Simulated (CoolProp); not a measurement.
CF3OCH3 (HFE-143m) along the isotherm 146.85 °C: fugacity coefficient from the reference equation and from simpler models built on Tc = 104.8 °C, pc = 3.645 MPa, ω = 0.289; each cubic takes its own stable root.

Values from CoolProp's reference Helmholtz-energy equation of state, Akasaka 2012.

```tsv
p (MPa)	phase	reference	van der Waals	Redlich-Kwong	Soave-Redlich-Kwong
0.8	gas	0.9453	0.9500	0.9458	0.9493
1.6	gas	0.8921	0.9004	0.8930	0.8999
2.4	gas	0.8404	0.8511	0.8415	0.8519
3.2	gas	0.7901	0.8017	0.7910	0.8051
4	supercritical	0.7410	0.7517	0.7416	0.7595
4.8	supercritical	0.6932	0.7003	0.6929	0.7152
5.6	supercritical	0.6470	0.6484	0.6457	0.6727
6.4	supercritical	0.6034	0.6026	0.6021	0.6331
7.2	supercritical	0.5642	0.5652	0.5643	0.5976
```
